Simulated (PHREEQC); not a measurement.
Make-up at 55 °C: 17 mmol/kgw ZnSO4, 0.38 mmol/kgw HCl and 4.1 mmol/kgw NaCl. Closed to the air; pH follows from the charge balance.

All values are PHREEQC results (ion-association model, wateq4f.dat), not measurements.

Give the saturation index SI = log(IAP/K) of Zincite(c) (ZnO), Goslarite (ZnSO4:7H2O), before anything precipitates. Which could form?

Zincite(c) -4.44; Goslarite -2.93. All of them are undersaturated. (pH 3.77.)

At this temperature some constants are extrapolated from 25 °C, and those without enthalpy data are left unchanged.
